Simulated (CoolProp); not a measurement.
The fluid at 281.15 K and 0.0652 MPa is compressed adiabatically to 0.245 MPa with isentropic efficiency 1. The same conditions are run with several fluids, on thermodynamics alone (safety and materials aside).

Values from CoolProp's reference Helmholtz-energy equation of state of each fluid (R236FA: Pan 2012; R410A: Lemmon 2003; chlorine: Thol 2021; 1-butene: Lemmon 2005; R142b: Lemmon 2006). Blends and air are pseudo-pure fits.

Task: Rank R236FA, R410A, chlorine, 1-butene, R142b by work (kJ/kg), highest first.

Result: 1-butene (57.0), chlorine (50.9), R410A (46.3), R142b (32.0), R236FA (20.4)

```csv
fluid,final temperature (K),final density (kg/m³)
R236FA,309.8,15.6
R410A,339.1,6.44
chlorine,387.7,5.46
1-butene,321.9,5.42
R142b,322.7,9.64
```
